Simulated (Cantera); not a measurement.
Source: NASA polynomial tables (part measured, part estimated), evaluated in Cantera. Values are per mole of reaction as written; species without (g) are pure solids or liquids, kept so even where they would boil at 1 bar.

2 Nb₂O₅ + 2 H(g) ⇌ 4 NbO₂(g) + H₂O₂(g), with ΔH° = 2426.6 kJ and ΔS° = 821.5 J/K at 300 K.

Task: How far is the shortcut ΔG° ≈ ΔH°(300 K) − T·ΔS°(300 K) from the full temperature-dependent value at 2773, 2798, 2823, 2848, 2873, 2898, 2923, 2948 K?

Result: 
| T (K) | shortcut (kJ) | full (kJ) | difference (kJ) | difference in log10 K | condensed phases |
|---|---|---|---|---|---|
| 2773 | 148.7 | 664.7 | -516.0 | 9.72 | Nb₂O₅(l) |
| 2798 | 128.2 | 654.0 | -525.9 | 9.82 | Nb₂O₅(l) |
| 2823 | 107.6 | 643.5 | -535.8 | 9.91 | Nb₂O₅(l) |
| 2848 | 87.1 | 632.9 | -545.8 | 10.01 | Nb₂O₅(l) |
| 2873 | 66.6 | 622.4 | -555.9 | 10.11 | Nb₂O₅(l) |
| 2898 | 46.0 | 612.0 | -566.0 | 10.20 | Nb₂O₅(l) |
| 2923 | 25.5 | 601.6 | -576.1 | 10.30 | Nb₂O₅(l) |
| 2948 | 5.0 | 591.3 | -586.3 | 10.39 | Nb₂O₅(l) |
The shortcut ignores heat capacities and the phase changes listed.
